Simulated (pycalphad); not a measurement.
All values are pycalphad results on the COST 507 light-alloy database (1999) (1 atm), not direct measurements. These are 1990s assessments: newer ones move some temperatures and phases. Amounts are mole fractions of atoms. Kinetics are ignored, which matters at the lower temperatures.

Problem. Give the equilibrium state of Hf-57.53B (at.%) at 500 K.

Solution. 
```
T = 500.00 K, P = 101325 Pa, N = 1 mol of atoms
G = -102379 J/mol, H = -87824 J/mol, S = 29.11 J/(mol K)  (SER reference)
chemical potentials (J/mol): Hf -24317, B -160005
phase             fraction      x(Hf)       x(B)
BM                  0.5482     0.5000     0.5000
B2M                 0.4518     0.3333     0.6667
```

Problem. Give the equilibrium state of Hf-57.53B (at.%) at 3300 K.

Solution. B2M, fraction 0.558, with 66.7 B at.%; LIQUID, fraction 0.442, with 46.0 B at.%.

Database names, with the compositions (at.%) that they take in these runs: B2M: B 67 Hf 33; BM: Hf 50 B 50.
